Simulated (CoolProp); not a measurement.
Vapour-liquid equilibrium of R134a (1) + CF3OCH3 (HFE-143m) (2) at 0.093 MPa; x and y are mole fractions of (1).

Values from CoolProp's multi-fluid Helmholtz-energy mixture model, Tillner-Roth 1994 and Akasaka 2012; pair parameters Bell 2016.

Give the bubble temperature and the first vapour's composition at x = 0.55, 0.75, 0.85. Is there an azeotrope?

x = 0.55: 245.8 K, y = 0.573; x = 0.75: 245.5 K, y = 0.762; x = 0.85: 245.4 K, y = 0.856. No azeotrope shows between x = 0.05 and 0.95.

Pair parameters are fitted to limited data, so mixtures are less certain than the pure fluids.
